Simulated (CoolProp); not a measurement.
A single-stage vapour-compression cycle with the fluid: evaporating at 299.15 K (dew point), condensing at 347.15 K (bubble point), superheat 0 K, subcooling 8 K, compressor efficiency 0.75, no pressure losses. The same conditions are run with several fluids, on thermodynamics alone (safety and materials aside).

Model: reference Helmholtz-energy equation of state of each fluid (R1234ze(Z): Akasaka 2019; isobutane: Bücker 2006; R1336mzz(Z): McLinden 2020; cyclopropane: Polt 1992; tetrahydrofuran: Fiedler 2023; R141b: Lemmon 2006), in CoolProp. The equations of Platzer and Polt are older, rougher fits.

```
fluid            cooling COP  pressure ratio  discharge temperature (K)  refrigerating effect (kJ/kg)  volumetric capacity (kJ/m³)
---------------  -----------  --------------  -------------------------  ----------------------------  ---------------------------
R1234ze(Z)              3.98            4.04                      354.4                           152                            …
isobutane                  …            3.28                      347.2                           224                            …
R1336mzz(Z)                …            4.78                      347.2                           117                          619
cyclopropane            3.87            3.02                          …                           304                            …
tetrahydrofuran         4.29            5.78                      372.7                           373                          246
R141b                   4.16               …                      358.4                           178                          706
```

### Question
Fill in the missing entries.

### Answer

- R1234ze(Z), volumetric capacity (kJ/m³): 1380
- isobutane, cooling COP: 3.74
- isobutane, volumetric capacity (kJ/m³): 2100
- R1336mzz(Z), cooling COP: 3.89
- cyclopropane, discharge temperature (K): 367.7
- cyclopropane, volumetric capacity (kJ/m³): 4410
- R141b, pressure ratio: 4.43

The compression ends wet for: isobutane; R1336mzz(Z).
